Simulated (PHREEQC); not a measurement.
Part of a PHREEQC output (ion-association model, phreeqc.dat) (species under 1e-09 mol/kgw left out):

```
Initial solution 1.

-----------------------------Solution composition------------------------------

	Elements           Molality       Moles

	C(4)              1.000e-03   1.000e-03
	K                 2.000e-03   2.000e-03
	Na                4.400e-02   4.400e-02
	Si                3.700e-05   3.700e-05

----------------------------Description of solution----------------------------

                                       pH  =  11.687      Charge balance
                                       pe  =   4.000
    Specific Conductance (µS/cm,  55°C)  = 16997
                        Density (g/cm³)  =   0.98770
                               Volume (L)  =   1.01438
                        Activity of water  =   0.998
                 Ionic strength (mol/kgw)  =   4.581e-02
                       Mass of water (kg)  =   1.000e+00
                 Total alkalinity (eq/kg)  =   4.600e-02
                       Total CO2 (mol/kg)  =   1.000e-03
                       Temperature (°C)  =  55.00
                  Electrical balance (eq)  =  -3.255e-13
 Percent error, 100*(Cat-|An|)/(Cat+|An|)  =  -0.00
                               Iterations  =  10
                                  Total H  = 1.110565e+02
                                  Total O  = 5.555333e+01

----------------------------Distribution of species----------------------------

                                               Log       Log       Log    mole V
   Species          Molality    Activity  Molality  Activity     Gamma  cm³/mol

   OH-             4.396e-02   3.553e-02    -1.357    -1.449    -0.092     -3.58
   H2O             5.551e+01   9.985e-01     1.744    -0.001     0.000     18.28
C(4)          1.000e-03
   NaCO3-          5.942e-04   4.854e-04    -3.226    -3.314    -0.088      0.45
   CO3-2           3.991e-04   1.851e-04    -3.399    -3.733    -0.334     -4.81
   HCO3-           6.624e-06   5.466e-06    -5.179    -5.262    -0.083     26.07
   NaHCO3          9.287e-08   9.385e-08    -7.032    -7.028     0.005      1.80
K             2.000e-03
   K+              2.000e-03   1.619e-03    -2.699    -2.791    -0.092      9.85
Na            4.400e-02
   Na+             4.341e-02   3.563e-02    -1.362    -1.448    -0.086     -0.15
   NaCO3-          5.942e-04   4.854e-04    -3.226    -3.314    -0.088      0.45
   NaHCO3          9.287e-08   9.385e-08    -7.032    -7.028     0.005      1.80
Si            3.700e-05
   H3SiO4-         2.841e-05   2.309e-05    -4.547    -4.636    -0.090     28.27
   H2SiO4-2        8.458e-06   3.922e-06    -5.073    -5.406    -0.334     (0)
   H4SiO4          1.340e-07   1.354e-07    -6.873    -6.868     0.005     50.28

------------------------------Saturation indices-------------------------------

  Phase               SI** log IAP   log K(328 K,   1 atm)

  Chalcedony       -3.63     -6.87   -3.23  SiO2
  CO2(g)           -8.91    -10.66   -1.75  CO2
  H2(g)           -31.50    -34.64   -3.14  H2
  H2O(g)           -0.81     -0.00    0.81  H2O
  O2(g)           -11.25    -14.30   -3.05  O2
  Quartz           -3.29     -6.87   -3.58  SiO2
  SiO2(a)          -4.38     -6.87   -2.49  SiO2

**For a gas, SI = log10(fugacity). Fugacity = pressure * phi / 1 atm.
  For ideal gases, phi = 1.
```

Question: What share of the C does its main species hold, and what mean charge does dissolved C carry?

Answer: NaCO3- holds 59 % of the C; over all its species the charge per C is -1.40.

No solid was allowed to form. Complexes and solids missing from the database can't appear. At this temperature some constants are extrapolated from 25 °C, and those without enthalpy data are left unchanged. Rows of some solids may be left out of the saturation table. The pe isn't typed and stays at its default of 4, so the indices of metals, sulfur and redox gases mean little. Solids whose constants lack an enthalpy keep their 25 °C log K in the table.
